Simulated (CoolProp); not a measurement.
Acetone at 458.93 K and 1.32 MPa is throttled through a valve to 0.253 MPa with no heat exchange. Each further row changes one setting.

Model: reference Helmholtz-energy equation of state, Lemmon 2006, in CoolProp. It is a short technical equation, of lower accuracy than the large ones.

| case | temperature change (K) | final density (kg/m³) |
|---|---|---|
| as stated | … | … |
| outlet pressure 0.0759 MPa | … | … |
| outlet pressure 0.329 MPa | … | … |

Task: Complete the blanks.

Result: 
- as stated, temperature change (K): -21.3
- as stated, final density (kg/m³): 4.20
- outlet pressure 0.0759 MPa, temperature change (K): -25.0
- outlet pressure 0.0759 MPa, final density (kg/m³): 1.24
- outlet pressure 0.329 MPa, temperature change (K): -19.7
- outlet pressure 0.329 MPa, final density (kg/m³): 5.50
